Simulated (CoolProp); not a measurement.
The fluid at 298.15 K and 0.145 MPa expands adiabatically to 0.0185 MPa with isentropic efficiency 0.8. The same conditions are run with several fluids, on thermodynamics alone (safety and materials aside).

Computed with CoolProp (reference Helmholtz-energy equation of state of each fluid (n-butane: Bücker 2006; fluoroethane (R161): Wu 2012; CF3OCH3 (HFE-143m): Akasaka 2012; CH3F (R41): Lemmon 2006; ethane: Bücker 2006)).

```json
[
 {"fluid": "n-butane", "work (kJ/kg)": "62.5", "final temperature (K)": "256.0", "final density (kg/m³)": "0.510"},
 {"fluid": "fluoroethane (R161)", "work (kJ/kg)": "71.9", "final temperature (K)": "232.7", "final density (kg/m³)": "0.462"},
 {"fluid": "CF3OCH3 (HFE-143m)", "work (kJ/kg)": "36.2", "final temperature (K)": "253.6", "final density (kg/m³)": "0.885"},
 {"fluid": "CH3F (R41)", "work (kJ/kg)": "94.3", "final temperature (K)": "206.0", "final density (kg/m³)": "0.370"},
 {"fluid": "ethane", "work (kJ/kg)": "114", "final temperature (K)": "226.2", "final density (kg/m³)": "0.297"}
]
```
